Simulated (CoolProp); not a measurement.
The fluid at 293.15 K and 0.251 MPa flows at 0.76 m/s in a round tube of 50 mm bore and 15 µm roughness, fully developed (64/Re and Nu = 3.66 if laminar; Colebrook and Gnielinski if turbulent). The same conditions are run with several fluids, on thermodynamics alone (safety and materials aside).

Model: reference Helmholtz-energy equation of state of each fluid (n-hexane: Thol 2019; R245fa: Akasaka 2015; n-dodecane: Lemmon 2004; R123: Younglove 1994; n-decane: Lemmon 2006), in CoolProp.

```json
[
 {"fluid": "n-hexane", "Reynolds number": "79900", "Darcy friction factor": "0.0202", "pressure drop (Pa/m)": "76.9", "heat-transfer coefficient (W/(m² K))": "1160", "mass flow (kg/h)": "3540"},
 {"fluid": "R245fa", "Reynolds number": "122000", "Darcy friction factor": "0.0189", "pressure drop (Pa/m)": "148", "heat-transfer coefficient (W/(m² K))": "1320", "mass flow (kg/h)": "7260"},
 {"fluid": "n-dodecane", "Reynolds number": "19100", "Darcy friction factor": "0.0268", "pressure drop (Pa/m)": "116", "heat-transfer coefficient (W/(m² K))": "623", "mass flow (kg/h)": "4030"},
 {"fluid": "R123", "Reynolds number": "127000", "Darcy friction factor": "0.0188", "pressure drop (Pa/m)": "160", "heat-transfer coefficient (W/(m² K))": "1120", "mass flow (kg/h)": "7940"},
 {"fluid": "n-decane", "Reynolds number": "30300", "Darcy friction factor": "0.0242", "pressure drop (Pa/m)": "102", "heat-transfer coefficient (W/(m² K))": "770", "mass flow (kg/h)": "3920"}
]
```

Transport values come from each fluid's own correlations; those of R245fa are estimates that may be off by 10 % or more.
